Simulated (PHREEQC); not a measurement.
PHREEQC input (ion-association model, phreeqc.dat):

```
SOLUTION 1
  temp 20
  pressure 300
  units mol/kgw
  pH 7 charge
  F 0.814
  N(-3) 0.287
  Si 0.12
  P 0.0315
END
```

Output (species under 1e-08 mol/kgw left out):

```
Initial solution 1.

-----------------------------Solution composition------------------------------

	Elements           Molality       Moles

	F                 8.140e-01   8.140e-01
	N(-3)             2.870e-01   2.870e-01
	P                 3.150e-02   3.150e-02
	Si                1.200e-01   1.200e-01

----------------------------Description of solution----------------------------

                                       pH  =   2.415      Charge balance
                                       pe  =   4.000
    Specific Conductance (µS/cm,  20°C)  = 16504
                        Density (g/cm³)  =   1.02602
                               Volume (L)  =   1.00110
                        Activity of water  =   0.991
                 Ionic strength (mol/kgw)  =   4.120e-01
                       Mass of water (kg)  =   1.000e+00
                 Total alkalinity (eq/kg)  =  -5.585e-01
                       Temperature (°C)  =  20.00
                           Pressure (atm)  = 300.00
                  Electrical balance (eq)  =  -1.151e-10
 Percent error, 100*(Cat-|An|)/(Cat+|An|)  =  -0.00
                               Iterations  =  14
                                  Total H  = 1.123019e+02
                                  Total O  = 5.563222e+01

----------------------------Distribution of species----------------------------

                                               Log       Log       Log    mole V
   Species          Molality    Activity  Molality  Activity     Gamma  cm³/mol

   H+              4.965e-03   3.848e-03    -2.304    -2.415    -0.111      0.00
   H2O             5.551e+01   9.909e-01     1.744    -0.004     0.000     17.81
F             8.140e-01
   SiF6-2          1.200e-01   2.851e-02    -0.921    -1.545    -0.624     43.40
   HF              6.179e-02   6.794e-02    -1.209    -1.168     0.041     12.86
   F-              2.310e-02   1.511e-02    -1.636    -1.821    -0.184     -0.07
   HF2-            4.553e-03   3.350e-03    -2.342    -2.475    -0.133     22.47
N(-3)         2.870e-01
   NH4+            2.870e-01   1.770e-01    -0.542    -0.752    -0.210     18.69
   NH3             1.545e-08   1.699e-08    -7.811    -7.770     0.041     24.70
P             3.150e-02
   H2PO4-          2.430e-02   1.721e-02    -1.614    -1.764    -0.150     33.93
   H3PO4           7.194e-03   7.910e-03    -2.143    -2.102     0.041     45.88
   HPO4-2          1.529e-06   3.634e-07    -5.816    -6.440    -0.624      9.99
Si            1.200e-01
   SiF6-2          1.200e-01   2.851e-02    -0.921    -1.545    -0.624     43.40

------------------------------Saturation indices-------------------------------

  Phase               SI** log IAP   log K(293 K, 300 atm)

  Chalcedony       -7.44    -11.02   -3.58  SiO2
  H2(g)           -12.87    -16.11   -3.24  H2
  H2O(g)           -1.54     -0.00    1.54  H2O
  NH3(g)           -9.54     -7.77    1.77  NH3
  O2(g)           -59.07    -62.08   -3.01  O2
  Quartz           -6.99    -11.02   -4.03  SiO2
  SiO2(a)          -8.17    -11.02   -2.85  SiO2

**For a gas, SI = log10(fugacity). Fugacity = pressure * phi / 1 atm.
  For ideal gases, phi = 1.
```

This is a speciation only: nothing precipitates in the calculation. Under pressure, the constants of complexes without a molar volume in the database are unreliable. SiF6-2 is the database's only silicon fluoride. Rows of some solids may be left out of the saturation table. The pe isn't typed and stays at its default of 4, so the indices of metals, sulfur and redox gases mean little. The printed conductance leaves out ions that have no diffusion coefficient in the database. Solids without a molar volume get a wrong pressure term in the table.
